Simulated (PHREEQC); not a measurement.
Part of a PHREEQC output (ion-association model, wateq4f.dat) (species under 1e-09 mol/kgw left out):

```
Initial solution 1.

-----------------------------Solution composition------------------------------

	Elements           Molality       Moles

	Fe(2)             6.600e-05   6.600e-05
	Ni                1.000e-03   1.000e-03
	S(6)              1.066e-03   1.066e-03

----------------------------Description of solution----------------------------

                                       pH  =   6.474      Charge balance
                                       pe  =   4.000
                        Activity of water  =   1.000
                 Ionic strength (mol/kgw)  =   3.844e-03
                       Mass of water (kg)  =   1.000e+00
                 Total alkalinity (eq/kg)  =   2.707e-18
                       Temperature (°C)  =  25.00
                  Electrical balance (eq)  =   7.503e-17
 Percent error, 100*(Cat-|An|)/(Cat+|An|)  =   0.00
                               Iterations  =   4
                                  Total H  = 1.110124e+02
                                  Total O  = 5.551048e+01

----------------------------Distribution of species----------------------------

                                               Log       Log       Log    mole V
   Species          Molality    Activity  Molality  Activity     Gamma  cm³/mol

   H+              3.568e-07   3.355e-07    -6.448    -6.474    -0.027      0.00
   OH-             3.193e-08   2.983e-08    -7.496    -7.525    -0.030     (0)
   H2O             5.551e+01   1.000e+00     1.744    -0.000     0.000     18.07
Fe(2)         6.600e-05
   Fe+2            5.990e-05   4.621e-05    -4.223    -4.335    -0.113     (0)
   FeSO4           6.055e-06   6.060e-06    -5.218    -5.218     0.000     (0)
   FeOH+           4.652e-08   4.355e-08    -7.332    -7.361    -0.029     (0)
Ni            1.000e-03
   Ni+2            9.008e-04   6.884e-04    -3.045    -3.162    -0.117     (0)
   NiSO4           9.891e-05   9.900e-05    -4.005    -4.004     0.000     (0)
   NiOH+           3.029e-07   2.832e-07    -6.519    -6.548    -0.029     (0)
   Ni(SO4)2-2      5.131e-09   3.921e-09    -8.290    -8.407    -0.117     (0)
S(6)          1.066e-03
   SO4-2           9.610e-04   7.375e-04    -3.017    -3.132    -0.115     (0)
   NiSO4           9.891e-05   9.900e-05    -4.005    -4.004     0.000     (0)
   FeSO4           6.055e-06   6.060e-06    -5.218    -5.218     0.000     (0)
   HSO4-           2.572e-08   2.406e-08    -7.590    -7.619    -0.029     (0)
   Ni(SO4)2-2      5.131e-09   3.921e-09    -8.290    -8.407    -0.117     (0)

------------------------------Saturation indices-------------------------------

  Phase               SI** log IAP   log K(298 K,   1 atm)

  Bunsenite        -2.66      9.79   12.45  NiO
  H2(g)           -20.95    -24.10   -3.15  H2
  H2O(g)           -1.51     -0.00    1.51  H2O
  Melanterite      -5.26     -7.47   -2.21  FeSO4:7H2O
  Morenosite       -3.93     -6.29   -2.36  NiSO4:7H2O
  Ni(OH)2          -1.01      9.79   10.80  Ni(OH)2
  Ni4(OH)6SO4      -8.94     23.06   32.00  Ni4(OH)6SO4
  O2(g)           -41.29    -44.18   -2.89  O2
  Retgersite       -4.25     -6.29   -2.04  NiSO4:6H2O

**For a gas, SI = log10(fugacity). Fugacity = pressure * phi / 1 atm.
  For ideal gases, phi = 1.
```

**Question.** What share of the Ni does its main species hold, and what mean charge does dissolved Ni carry?

**Answer.** Ni+2 holds 90 % of the Ni; over all its species the charge per Ni is 1.80.

This is a speciation only: nothing precipitates in the calculation. Species that the database lacks are ignored. Rows of some solids may be left out of the saturation table. The pe isn't typed and stays at its default of 4, so the indices of metals, sulfur and redox gases mean little.
